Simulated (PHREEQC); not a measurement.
PHREEQC input (ion-association model, phreeqc.dat):

```
SOLUTION 1
  temp 93
  units mol/kgw
  pH 7 charge
  N(5) 0.008
  S(6) 0.2
  Zn 0.2
  Cl 0.094
  Cu(2) 0.047
END
```

Output:

```
Initial solution 1.

-----------------------------Solution composition------------------------------

	Elements           Molality       Moles

	Cl                9.400e-02   9.400e-02
	Cu(2)             4.700e-02   4.700e-02
	N(5)              8.000e-03   8.000e-03
	S(6)              2.000e-01   2.000e-01
	Zn                2.000e-01   2.000e-01

----------------------------Description of solution----------------------------

                                       pH  =   3.170      Charge balance
                                       pe  =   4.000
    Specific Conductance (µS/cm,  93°C)  = 43273
                        Density (g/cm³)  =   0.99899
                               Volume (L)  =   1.04016
                        Activity of water  =   0.993
                 Ionic strength (mol/kgw)  =   4.565e-01
                       Mass of water (kg)  =   1.000e+00
                 Total alkalinity (eq/kg)  =  -8.000e-03
                       Temperature (°C)  =  93.00
                  Electrical balance (eq)  =  -4.029e-13
 Percent error, 100*(Cat-|An|)/(Cat+|An|)  =  -0.00
                               Iterations  =  12
                                  Total H  = 1.110204e+02
                                  Total O  = 5.633022e+01

----------------------------Distribution of species----------------------------

                                               Log       Log       Log    mole V
   Species          Molality    Activity  Molality  Activity     Gamma  cm³/mol

   H+              9.106e-04   6.756e-04    -3.041    -3.170    -0.130      0.00
   OH-             1.084e-09   6.521e-10    -8.965    -9.186    -0.221     -3.70
   H2O             5.551e+01   9.934e-01     1.744    -0.003     0.000     18.70
Cl            9.400e-02
   Cl-             5.504e-02   3.400e-02    -1.259    -1.469    -0.209     17.76
   ZnCl+           2.693e-02   1.670e-02    -1.570    -1.777    -0.207     17.13
   CuCl+           1.011e-02   6.273e-03    -1.995    -2.203    -0.207     -6.45
   ZnCl2           6.688e-04   7.429e-04    -3.175    -3.129     0.046     34.63
   CuCl2           1.876e-04   2.084e-04    -3.727    -3.681     0.046     70.94
   ZnCl3-          6.368e-05   3.951e-05    -4.196    -4.403    -0.207     16.19
   ZnCl4-2         5.745e-06   1.044e-06    -5.241    -5.981    -0.741    153.77
   CuCl3-          1.081e-07   6.705e-08    -6.966    -7.174    -0.207     (0)
   ZnOHCl          2.367e-08   2.629e-08    -7.626    -7.580     0.046     (0)
   CuCl4-2         2.266e-10   4.117e-11    -9.645   -10.385    -0.741     (0)
Cu(2)         4.700e-02
   Cu+2            2.126e-02   4.555e-03    -1.672    -2.341    -0.669    -26.97
   CuSO4           1.544e-02   1.715e-02    -1.811    -1.766     0.046     17.38
   CuCl+           1.011e-02   6.273e-03    -1.995    -2.203    -0.207     -6.45
   CuCl2           1.876e-04   2.084e-04    -3.727    -3.681     0.046     70.94
   Cu2(OH)2+2      2.034e-06   4.792e-07    -5.692    -6.320    -0.628     (0)
   CuCl3-          1.081e-07   6.705e-08    -6.966    -7.174    -0.207     (0)
   CuOH+           1.080e-07   6.698e-08    -6.967    -7.174    -0.207     (0)
   CuCl4-2         2.266e-10   4.117e-11    -9.645   -10.385    -0.741     (0)
   Cu(OH)2         1.852e-10   2.058e-10    -9.732    -9.687     0.046     (0)
   Cu(OH)3-        2.617e-20   1.823e-20   -19.582   -19.739    -0.157     (0)
   Cu(OH)4-2       2.270e-29   5.348e-30   -28.644   -29.272    -0.628     (0)
H(0)          3.352e-18
   H2              1.676e-18   1.862e-18   -17.776   -17.730     0.046     28.57
N(5)          8.000e-03
   NO3-            8.000e-03   4.651e-03    -2.097    -2.332    -0.236     33.16
O(0)          1.583e-39
   O2              7.914e-40   8.791e-40   -39.102   -39.056     0.046     33.65
S(6)          2.000e-01
   SO4-2           7.220e-02   1.258e-02    -1.141    -1.900    -0.759     18.45
   ZnSO4           6.459e-02   7.175e-02    -1.190    -1.144     0.046     16.20
   Zn(SO4)2-2      2.034e-02   4.790e-03    -1.692    -2.320    -0.628     16.81
   CuSO4           1.544e-02   1.715e-02    -1.811    -1.766     0.046     17.38
   HSO4-           7.096e-03   4.944e-03    -2.149    -2.306    -0.157     42.08
Zn            2.000e-01
   Zn+2            8.741e-02   1.588e-02    -1.058    -1.799    -0.741    -27.09
   ZnSO4           6.459e-02   7.175e-02    -1.190    -1.144     0.046     16.20
   ZnCl+           2.693e-02   1.670e-02    -1.570    -1.777    -0.207     17.13
   Zn(SO4)2-2      2.034e-02   4.790e-03    -1.692    -2.320    -0.628     16.81
   ZnCl2           6.688e-04   7.429e-04    -3.175    -3.129     0.046     34.63
   ZnCl3-          6.368e-05   3.951e-05    -4.196    -4.403    -0.207     16.19
   ZnCl4-2         5.745e-06   1.044e-06    -5.241    -5.981    -0.741    153.77
   ZnOH+           2.452e-06   1.708e-06    -5.611    -5.768    -0.157     (0)
   ZnOHCl          2.367e-08   2.629e-08    -7.626    -7.580     0.046     (0)
   Zn(OH)2         3.892e-13   4.323e-13   -12.410   -12.364     0.046     (0)
   Zn(OH)3-        2.885e-21   2.010e-21   -20.540   -20.697    -0.157     (0)
   Zn(OH)4-2       1.989e-30   4.684e-31   -29.701   -30.329    -0.628     (0)

------------------------------Saturation indices-------------------------------

  Phase               SI** log IAP   log K(366 K,   1 atm)

  H2(g)           -14.62    -17.73   -3.11  H2
  H2O(g)           -0.12     -0.00    0.12  H2O
  O2(g)           -35.94    -39.06   -3.11  O2
  Zn(OH)2(e)       -6.96      4.54   11.50  Zn(OH)2

**For a gas, SI = log10(fugacity). Fugacity = pressure * phi / 1 atm.
  For ideal gases, phi = 1.
```

No solid was allowed to form. Complexes and solids missing from the database can't appear. Constants without temperature data keep their 25 °C values here. Rows of some solids may be left out of the saturation table. The pe isn't typed and stays at its default of 4, so the indices of metals, sulfur and redox gases mean little. The printed conductance leaves out ions that have no diffusion coefficient in the database. Solids whose constants lack an enthalpy keep their 25 °C log K in the table.
